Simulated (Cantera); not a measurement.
A closed system holds: 1 mol SiC, 0.093 mol CO₂, 230 mol N₂, held at 1323 K and 0.00113 Torr.

Method: chemical equilibrium by Gibbs-energy minimisation in Cantera with the NASA 1993 tables (ideal gas, pure condensed phases). Candidate condensed phases: C, Si, SiC, SiO₂, Si₂N₂O, Si₃N₄; 34 gas species. Kinetics and transport are ignored.

Base state: N₂ 0.999, CO 0.000608, SiO 0.000200 (mole fractions); condensed: SiC(s).

Q: What changes in the equilibrium state with this change: pressure from 0.00113 Torr to 593 Torr?

A: 
| species | before | after |
|---|---|---|
| N₂ | 0.999 | 1.000 |
| CO | 0.000608 | 3.10e-6 |
| SiO | 0.000200 | <1e-9 |
| SiC(s), mol | 0.953 | 0 |
| C(graphite), mol | 0 | 1.09 |
| Si₂N₂O(s), mol | 0 | 0.185 |
| Si₃N₄(s), mol | 0 | 0.210 |
N₂ is the only nitrogen source here; it is nearly inert below about 1500 K, so the nitride shown seldom forms there in practice. Mutual solubility and eutectic melting of coexisting phases are not modelled.
